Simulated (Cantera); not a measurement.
A perfectly stirred reactor is fed with 5.13 % C₂H₄, 20.0 % O₂, 74.9 % N₂, equivalence ratio 0.77, at 3.16 atm; it is adiabatic with a 325 K inlet, and is followed from long to short residence time, starting on the burning branch (τ in s: 0.031, 0.016, 0.0079, 0.004, 0.002, 0.001, 0.00052, 0.00027, 0.00013, 6.8e-05, 3.5e-05).

Cantera simulation using GRI-Mech 3.0 (53 species, 325 reactions); the numbers are that mechanism's predictions, not measurements. GRI-Mech 3.0 was tuned for natural gas; its chemistry of ethylene as a main component is partial and can be far from experiment.

One state of this run: T (K) = 2117; x C₂H₄ = 1.29e-5; x O₂ = 0.0472; x H₂O = 0.0995; x CO₂ = 0.0978; x HCO = 1.19e-7. x: mole fraction; the columns are a selection and need not sum to one.

Task: Which value of τ (s) does it belong to?
A) 0.0020
B) 0.0040
C) 0.00013
D) 0.031

Result: B, 0.0040
